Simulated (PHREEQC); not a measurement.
0.044 mol of Quartz (SiO2) reacts with 1 kg of water holding 28 mmol/kgw NaCl at 25 °C by the database's rate law, with 2.6 m² per mol, salt factor 35. Oxygen alone is held at its pressure in air (log pO2 = -0.68). The system is closed to CO2. Only these solids could form: Halite.

Computed with PHREEQC (ion-association model, phreeqc.dat).

```csv
time (s),dissolved Si (mol/kgw),SI of Quartz
9000,7.32e-10,-5.15
14300,1.16e-9,-4.95
22600,1.84e-9,-4.75
35800,2.91e-9,-4.55
56800,4.62e-9,-4.35
90000,7.32e-9,-4.15
143000,1.16e-8,-3.95
226000,1.84e-8,-3.75
358000,2.91e-8,-3.55
568000,4.62e-8,-3.35
900000,7.32e-8,-3.15
1430000,1.16e-7,-2.95
2260000,1.84e-7,-2.75
3580000,2.91e-7,-2.55
5680000,4.61e-7,-2.35
9000000,7.29e-7,-2.15
```

Species that the database lacks are ignored.
